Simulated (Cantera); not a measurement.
A perfectly stirred reactor is fed with C₂H₄ : O₂ : N₂ = 0.0049 : 0.004 : 1 (molar parts), at 65000 Pa; it is held at 1473 K, and followed from long to short residence time.

Computed with Cantera and GRI-Mech 3.0 (53 species, 325 reactions). GRI-Mech 3.0 was tuned for natural gas; its chemistry of ethylene as a main component is partial and can be far from experiment.

Problem. What does this change do: C2H4 0.0049 to 0.014 parts?

Solution. 
```tsv
quantity	before	after
x(C₂H₄) at τ = 12.0 s	1.52e-5	6.08e-5
x(O₂) at τ = 12.0 s	2.92e-5	2.45e-5
x(CO₂) at τ = 12.0 s	0.000794	0.000323
x(H₂) at τ = 12.0 s	0.00408	0.0123
x(C₂H₂) at τ = 12.0 s	0.00240	0.0106
x(C₂H₄) at τ = 56.0 ms	0.000181	0.000679
x(O₂) at τ = 56.0 ms	0.000316	0.000385
x(CO₂) at τ = 56.0 ms	0.000515	0.000217
x(H₂) at τ = 56.0 ms	0.00379	0.0111
x(C₂H₂) at τ = 56.0 ms	0.00249	0.0105
```
GRI-Mech 3.0 stops at C3 and has no aromatics, soot or wall deposition, so with more carbon than oxygen in the feed, carbon stays in small species such as C2H2 where larger ones or solid carbon would form.
